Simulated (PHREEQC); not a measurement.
PHREEQC input (ion-association model, phreeqc.dat):

```
SOLUTION 1
  temp 32
  units mol/kgw
  pH 7 charge
  P 0.093
  K 0.012
  Na 0.174
  B 0.00032
END
```

Output (species under 1e-08 mol/kgw left out):

```
Initial solution 1.

-----------------------------Solution composition------------------------------

	Elements           Molality       Moles

	B                 3.200e-04   3.200e-04
	K                 1.200e-02   1.200e-02
	Na                1.740e-01   1.740e-01
	P                 9.300e-02   9.300e-02

----------------------------Description of solution----------------------------

                                       pH  =   8.996      Charge balance
                                       pe  =   4.000
    Specific Conductance (µS/cm,  32°C)  = 14187
                        Density (g/cm³)  =   1.00721
                               Volume (L)  =   1.00616
                        Activity of water  =   0.995
                 Ionic strength (mol/kgw)  =   2.634e-01
                       Mass of water (kg)  =   1.000e+00
                 Total alkalinity (eq/kg)  =   9.300e-02
                       Temperature (°C)  =  32.00
                  Electrical balance (eq)  =   6.733e-15
 Percent error, 100*(Cat-|An|)/(Cat+|An|)  =   0.00
                               Iterations  =  11
                                  Total H  = 1.111064e+02
                                  Total O  = 5.587920e+01

----------------------------Distribution of species----------------------------

                                               Log       Log       Log    mole V
   Species          Molality    Activity  Molality  Activity     Gamma  cm³/mol

   OH-             2.452e-05   1.672e-05    -4.610    -4.777    -0.166     -3.13
   H2O             5.551e+01   9.954e-01     1.744    -0.002     0.000     18.11
B             3.200e-04
   H3BO3           1.654e-04   1.757e-04    -3.782    -3.755     0.026     39.72
   H2BO3-          1.546e-04   1.135e-04    -3.811    -3.945    -0.134     (0)
K             1.200e-02
   K+              1.152e-02   7.925e-03    -1.938    -2.101    -0.163      9.60
   KHPO4-          4.780e-04   3.475e-04    -3.321    -3.459    -0.138     38.46
Na            1.740e-01
   Na+             1.666e-01   1.221e-01    -0.778    -0.913    -0.135     -0.54
   NaHPO4-         7.362e-03   5.351e-03    -2.133    -2.272    -0.138     54.03
P             9.300e-02
   HPO4-2          8.437e-02   2.248e-02    -1.074    -1.648    -0.574      8.38
   NaHPO4-         7.362e-03   5.351e-03    -2.133    -2.272    -0.138     54.03
   H2PO4-          4.839e-04   3.517e-04    -3.315    -3.454    -0.138     33.85
   KHPO4-          4.780e-04   3.475e-04    -3.321    -3.459    -0.138     38.46
   PO4-3           3.047e-04   1.152e-05    -3.516    -4.939    -1.423    -19.83

------------------------------Saturation indices-------------------------------

  Phase               SI** log IAP   log K(305 K,   1 atm)

  H2(g)           -26.06    -29.17   -3.12  H2
  H2O(g)           -1.33     -0.00    1.33  H2O
  O2(g)           -28.89    -31.83   -2.94  O2

**For a gas, SI = log10(fugacity). Fugacity = pressure * phi / 1 atm.
  For ideal gases, phi = 1.
```

This is a speciation only: nothing precipitates in the calculation. Rows of some solids may be left out of the saturation table. The pe isn't typed and stays at its default of 4, so the indices of metals, sulfur and redox gases mean little. The printed conductance leaves out ions that have no diffusion coefficient in the database. Solids whose constants lack an enthalpy keep their 25 °C log K in the table.
